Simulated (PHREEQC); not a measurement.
PHREEQC input (ion-association model, phreeqc.dat):

```
SOLUTION 1
  temp 25
  units mol/kgw
  pH 7 charge
  S(6) 0.1104
  Zn 0.11
  Cl 0.004
  Na 0.004
END
```

Output (species under 1e-08 mol/kgw left out):

```
Initial solution 1.

-----------------------------Solution composition------------------------------

	Elements           Molality       Moles

	Cl                4.000e-03   4.000e-03
	Na                4.000e-03   4.000e-03
	S(6)              1.104e-01   1.104e-01
	Zn                1.100e-01   1.100e-01

----------------------------Description of solution----------------------------

                                       pH  =   3.542      Charge balance
                                       pe  =   4.000
    Specific Conductance (µS/cm,  25°C)  = 8178
                        Density (g/cm³)  =   1.01485
                               Volume (L)  =   1.00313
                        Activity of water  =   0.997
                 Ionic strength (mol/kgw)  =   2.255e-01
                       Mass of water (kg)  =   1.000e+00
                 Total alkalinity (eq/kg)  =  -8.000e-04
                       Temperature (°C)  =  25.00
                  Electrical balance (eq)  =   1.755e-11
 Percent error, 100*(Cat-|An|)/(Cat+|An|)  =   0.00
                               Iterations  =   8
                                  Total H  = 1.110132e+02
                                  Total O  = 5.594782e+01

----------------------------Distribution of species----------------------------

                                               Log       Log       Log    mole V
   Species          Molality    Activity  Molality  Activity     Gamma  cm³/mol

   H+              3.617e-04   2.868e-04    -3.442    -3.542    -0.101      0.00
   H2O             5.551e+01   9.973e-01     1.744    -0.001     0.000     18.07
Cl            4.000e-03
   Cl-             3.837e-03   2.711e-03    -2.416    -2.567    -0.151     18.48
   ZnCl+           1.625e-04   1.153e-04    -3.789    -3.938    -0.149    -14.45
   ZnCl2           3.107e-07   3.273e-07    -6.508    -6.485     0.023    102.03
Na            4.000e-03
   Na+             3.778e-03   2.804e-03    -2.423    -2.552    -0.130     -0.90
   NaSO4-          2.218e-04   1.639e-04    -3.654    -3.785    -0.131     17.82
S(6)          1.104e-01
   SO4-2           4.169e-02   1.166e-02    -1.380    -1.933    -0.553     16.19
   ZnSO4           4.100e-02   4.319e-02    -1.387    -1.365     0.023     21.71
   Zn(SO4)2-2      1.352e-02   4.094e-03    -1.869    -2.388    -0.519     -9.79
   HSO4-           4.384e-04   3.252e-04    -3.358    -3.488    -0.130     40.68
   NaSO4-          2.218e-04   1.639e-04    -3.654    -3.785    -0.131     17.82
Zn            1.100e-01
   Zn+2            5.531e-02   1.580e-02    -1.257    -1.801    -0.544    -24.45
   ZnSO4           4.100e-02   4.319e-02    -1.387    -1.365     0.023     21.71
   Zn(SO4)2-2      1.352e-02   4.094e-03    -1.869    -2.388    -0.519     -9.79
   ZnCl+           1.625e-04   1.153e-04    -3.789    -3.938    -0.149    -14.45
   ZnCl2           3.107e-07   3.273e-07    -6.508    -6.485     0.023    102.03
   ZnOH+           8.119e-08   6.023e-08    -7.090    -7.220    -0.130     (0)

------------------------------Saturation indices-------------------------------

  Phase               SI** log IAP   log K(298 K,   1 atm)

  H2(g)           -15.13    -18.23   -3.10  H2
  H2O(g)           -1.50     -0.00    1.50  H2O
  Halite           -6.69     -5.12    1.57  NaCl
  O2(g)           -53.02    -55.91   -2.89  O2
  Zn(OH)2(e)       -6.22      5.28   11.50  Zn(OH)2

**For a gas, SI = log10(fugacity). Fugacity = pressure * phi / 1 atm.
  For ideal gases, phi = 1.
```

No solid was allowed to form. Rows of some solids may be left out of the saturation table. The pe isn't typed and stays at its default of 4, so the indices of metals, sulfur and redox gases mean little. The printed conductance leaves out ions that have no diffusion coefficient in the database.
